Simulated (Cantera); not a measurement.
Stirred combustor or abatement burner

A perfectly stirred reactor is fed with CH4 : O2 : N2 : CO2 = 1 : 4.55 : 23 : 4.7 (molar parts), at 8.50 bar; it is adiabatic with a 748 K inlet, and is followed from long to short residence time, starting on the burning branch (τ in s: 0.087, 0.037, 0.016, 0.0067, 0.0029, 0.0012, 0.00052, 0.00022, 9.5e-05, 4e-05, 1.7e-05, 7.3e-06, 3.1e-06).

Cantera simulation using GRI-Mech 3.0 (53 species, 325 reactions); the numbers are that mechanism's predictions, not measurements.

```json
[
 {"τ (s)": "0.087", "T (K)": "1381", "x CH4": "0.000114", "x O2": "0.0774", "x CO2": "0.170", "x CH3": "4.26e-6", "x H2O2": "1.70e-7", "x CH2O": "1.16e-5"},
 {"τ (s)": "0.037", "T (K)": "1370", "x CH4": "0.000243", "x O2": "0.0782", "x CO2": "0.169", "x CH3": "7.13e-6", "x H2O2": "4.80e-7", "x CH2O": "2.62e-5"},
 {"τ (s)": "0.016", "T (K)": "1343", "x CH4": "0.000586", "x O2": "0.0801", "x CO2": "0.166", "x CH3": "1.15e-5", "x H2O2": "1.64e-6", "x CH2O": "6.50e-5"},
 {"τ (s)": "0.0067", "T (K)": "748", "x CH4": "0.0301", "x O2": "0.137", "x CO2": "0.141", "x CH3": "1.04e-11", "x H2O2": "<1e-12", "x CH2O": "3.55e-12"},
 {"τ (s)": "0.0029", "T (K)": "748", "x CH4": "0.0301", "x O2": "0.137", "x CO2": "0.141", "x CH3": "4.45e-12", "x H2O2": "<1e-12", "x CH2O": "<1e-12"},
 {"τ (s)": "0.0012", "T (K)": "748", "x CH4": "0.0301", "x O2": "0.137", "x CO2": "0.141", "x CH3": "1.83e-12", "x H2O2": "<1e-12", "x CH2O": "<1e-12"},
 {"τ (s)": "0.00052", "T (K)": "748", "x CH4": "0.0301", "x O2": "0.137", "x CO2": "0.141", "x CH3": "<1e-12", "x H2O2": "<1e-12", "x CH2O": "<1e-12"},
 {"τ (s)": "0.00022", "T (K)": "748", "x CH4": "0.0301", "x O2": "0.137", "x CO2": "0.141", "x CH3": "<1e-12", "x H2O2": "<1e-12", "x CH2O": "<1e-12"},
 {"τ (s)": "9.5e-5", "T (K)": "748", "x CH4": "0.0301", "x O2": "0.137", "x CO2": "0.141", "x CH3": "<1e-12", "x H2O2": "<1e-12", "x CH2O": "<1e-12"},
 {"τ (s)": "4.0e-5", "T (K)": "748", "x CH4": "0.0301", "x O2": "0.137", "x CO2": "0.141", "x CH3": "<1e-12", "x H2O2": "<1e-12", "x CH2O": "<1e-12"},
 {"τ (s)": "1.7e-5", "T (K)": "748", "x CH4": "0.0301", "x O2": "0.137", "x CO2": "0.141", "x CH3": "<1e-12", "x H2O2": "<1e-12", "x CH2O": "<1e-12"},
 {"τ (s)": "7.3e-6", "T (K)": "748", "x CH4": "0.0301", "x O2": "0.137", "x CO2": "0.141", "x CH3": "<1e-12", "x H2O2": "<1e-12", "x CH2O": "<1e-12"},
 {"τ (s)": "3.1e-6", "T (K)": "748", "x CH4": "0.0301", "x O2": "0.137", "x CO2": "0.141", "x CH3": "<1e-12", "x H2O2": "<1e-12", "x CH2O": "<1e-12"}
]
```
x: mole fraction; the columns are a selection and need not sum to one.
